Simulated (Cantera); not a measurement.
Source: NASA polynomial tables (part measured, part estimated), evaluated in Cantera. Values are per mole of reaction as written; species without (g) are pure solids or liquids, kept so even where they would boil at 1 bar. TiC, TiO: taken at fixed stoichiometry.

5 TiO + CO₂(g) → TiC + Ti₄O₇, with ΔH° = -481.8 kJ and ΔS° = -164.7 J/K at 300 K.

How far is the shortcut ΔG° ≈ ΔH°(300 K) − T·ΔS°(300 K) from the full temperature-dependent value at 1650, 1725, 1800, 1875, 1950 K?


```json
[
 {"T (K)": "1650", "shortcut (kJ)": "-210.1", "full (kJ)": "-217.0", "difference (kJ)": "6.9", "difference in log10 K": "-0.22"},
 {"T (K)": "1725", "shortcut (kJ)": "-197.7", "full (kJ)": "-203.5", "difference (kJ)": "5.8", "difference in log10 K": "-0.18"},
 {"T (K)": "1800", "shortcut (kJ)": "-185.4", "full (kJ)": "-189.9", "difference (kJ)": "4.6", "difference in log10 K": "-0.13"},
 {"T (K)": "1875", "shortcut (kJ)": "-173.0", "full (kJ)": "-176.1", "difference (kJ)": "3.1", "difference in log10 K": "-0.09"},
 {"T (K)": "1950", "shortcut (kJ)": "-160.7", "full (kJ)": "-162.1", "difference (kJ)": "1.5", "difference in log10 K": "-0.04"}
]
```
The shortcut ignores the heat-capacity change of the reaction.
